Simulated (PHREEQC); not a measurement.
PHREEQC input (Pitzer model, pitzer.dat):

```
SOLUTION 1
  temp 25
  pressure 500
  units mol/kgw
  pH 7 charge
  Br 1.3
  Na 1.3146
  C(4) 0.0073
  Si 4.9e-05
END
```

Output (species under 1e-08 mol/kgw left out):

```
Initial solution 1.

-----------------------------Solution composition------------------------------

	Elements           Molality       Moles

	Br                1.300e+00   1.300e+00
	C(4)              7.300e-03   7.300e-03
	Na                1.315e+00   1.315e+00
	Si                4.900e-05   4.900e-05

----------------------------Description of solution----------------------------

                                       pH  =  10.314      Charge balance
                                       pe  =   4.000
    Specific Conductance (µS/cm,  25°C)  = 99190
                        Density (g/cm³)  =   1.11533
                               Volume (L)  =   1.01724
                        Activity of water  =   0.955
                 Ionic strength (mol/kgw)  =   1.321e+00
                       Mass of water (kg)  =   1.000e+00
                 Total alkalinity (eq/kg)  =   1.460e-02
                       Total CO2 (mol/kg)  =   7.300e-03
                       Temperature (°C)  =  25.00
                           Pressure (atm)  = 500.00
                  Electrical balance (eq)  =  -2.803e-13
 Percent error, 100*(Cat-|An|)/(Cat+|An|)  =  -0.00
                               Iterations  =  17
                         Gamma iterations  =   4
                      Osmotic coefficient  =   0.97997
                         Density of water  =   1.01873
                                  Total H  = 1.110138e+02
                                  Total O  = 5.552889e+01

----------------------------Distribution of species----------------------------

                                                    MacInnes  MacInnes
                                MacInnes       Log       Log       Log    mole V
   Species          Molality    Activity  Molality  Activity     Gamma  cm³/mol

   OH-             5.762e-04   2.861e-04    -3.239    -3.544    -0.304     -0.12
   H2O             5.551e+01   9.548e-01     1.744    -0.020     0.000     17.68
Br            1.300e+00
   Br-             1.300e+00   8.196e-01     0.114    -0.086    -0.200     26.15
C(4)          7.300e-03
   CO3-2           6.676e-03   4.667e-04    -2.175    -3.331    -1.156      4.09
   HCO3-           6.239e-04   3.020e-04    -3.205    -3.520    -0.315     28.32
   CO2             1.668e-08   2.085e-08    -7.778    -7.681     0.097     34.20
Na            1.315e+00
   Na+             1.315e+00   1.018e+00     0.119     0.008    -0.111      1.20
Si            4.900e-05
   H3SiO4-         4.396e-05   1.779e-05    -4.357    -4.750    -0.393     30.09
   H4SiO4          3.185e-06   3.696e-06    -5.497    -5.432     0.065     52.68
   H2SiO4-2        1.853e-06   4.603e-08    -5.732    -7.337    -1.605     (0)

------------------------------Saturation indices-------------------------------

  Phase               SI** log IAP   log K(298 K, 500 atm)

  Chalcedony       -1.89     -5.39   -3.50  SiO2
  CO2(g)           -5.91     -7.68   -1.77  CO2
  H2O(g)           -1.37     -0.02    1.35  H2O
  Nahcolite        -3.18    -13.64  -10.45  NaHCO3
  Natron           -1.07     -3.52   -2.45  Na2CO3:10H2O
  Quartz           -1.46     -5.39   -3.93  SiO2
  SiO2(a)          -2.80     -5.39   -2.59  SiO2
  Trona            -6.13    -16.99  -10.86  Na3H(CO3)2:2H2O

**For a gas, SI = log10(fugacity). Fugacity = pressure * phi / 1 atm.
  For ideal gases, phi = 1.
```

No solid was allowed to form. In brines, pH and single-ion activities rest on the MacInnes convention. Under pressure, the constants of complexes without a molar volume in the database are unreliable. Rows of some solids may be left out of the saturation table. The pe isn't typed and stays at its default of 4, so the indices of metals, sulfur and redox gases mean little. Solids without a molar volume get a wrong pressure term in the table.
